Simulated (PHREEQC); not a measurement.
PHREEQC input (ion-association model, wateq4f.dat):

```
SOLUTION_SPECIES
  PO4-3 + 3H+ = H3PO4  # constants of phreeqc.dat
    -log_k 21.721
    -delta_h -10.1 kJ
SOLUTION 1
  temp 25
  units mmol/kgw
  pH 7 charge
  P 22
  Na 22.51
  As(5) 0.44
END
```

Output (species under 1e-12 mol/kgw left out):

```
Initial solution 1.

-----------------------------Solution composition------------------------------

	Elements           Molality       Moles

	As(5)             4.400e-04   4.400e-04
	Na                2.251e-02   2.251e-02
	P                 2.200e-02   2.200e-02

----------------------------Description of solution----------------------------

                                       pH  =   4.791      Charge balance
                                       pe  =   4.000
                        Activity of water  =   0.999
                 Ionic strength (mol/kgw)  =   2.266e-02
                       Mass of water (kg)  =   1.000e+00
                 Total alkalinity (eq/kg)  =   7.000e-05
                       Temperature (°C)  =  25.00
                  Electrical balance (eq)  =  -2.807e-11
 Percent error, 100*(Cat-|An|)/(Cat+|An|)  =  -0.00
                               Iterations  =   9
                                  Total H  = 1.110572e+02
                                  Total O  = 5.559598e+01

----------------------------Distribution of species----------------------------

                                               Log       Log       Log    mole V
   Species          Molality    Activity  Molality  Activity     Gamma  cm³/mol

   H+              1.828e-05   1.618e-05    -4.738    -4.791    -0.053      0.00
   OH-             7.188e-10   6.183e-10    -9.143    -9.209    -0.065     (0)
   H2O             5.551e+01   9.992e-01     1.744    -0.000     0.000     18.07
As(5)         4.400e-04
   H2AsO4-         4.359e-04   3.768e-04    -3.361    -3.424    -0.063     (0)
   HAsO4-2         2.885e-06   1.611e-06    -5.540    -5.793    -0.253     (0)
   H3AsO4          1.210e-06   1.216e-06    -5.917    -5.915     0.002     (0)
Na            2.251e-02
   Na+             2.251e-02   1.949e-02    -1.648    -1.710    -0.062     (0)
   NaHPO4-         3.183e-06   2.769e-06    -5.497    -5.558    -0.061     (0)
P             2.200e-02
   H2PO4-          2.182e-02   1.898e-02    -1.661    -1.722    -0.061     (0)
   HPO4-2          1.284e-04   7.284e-05    -3.891    -4.138    -0.246     (0)
   H3PO4           4.498e-05   4.522e-05    -4.347    -4.345     0.002     (0)
   NaHPO4-         3.183e-06   2.769e-06    -5.497    -5.558    -0.061     (0)
   PO4-3           7.268e-12   2.030e-12   -11.139   -11.693    -0.554     (0)

------------------------------Saturation indices-------------------------------

  Phase               SI** log IAP   log K(298 K,   1 atm)

  As2O5(cr)       -20.06    -11.83    8.23  As2O5
  H2(g)           -17.58    -20.73   -3.15  H2
  H2O(g)           -1.51     -0.00    1.51  H2O
  O2(g)           -48.02    -50.92   -2.89  O2

**For a gas, SI = log10(fugacity). Fugacity = pressure * phi / 1 atm.
  For ideal gases, phi = 1.
```

Precipitation was switched off in this run. H3PO4, which wateq4f.dat lacks, is added to it with the constant of phreeqc.dat. Rows of some solids may be left out of the saturation table. The pe isn't typed and stays at its default of 4, so the indices of metals, sulfur and redox gases mean little.
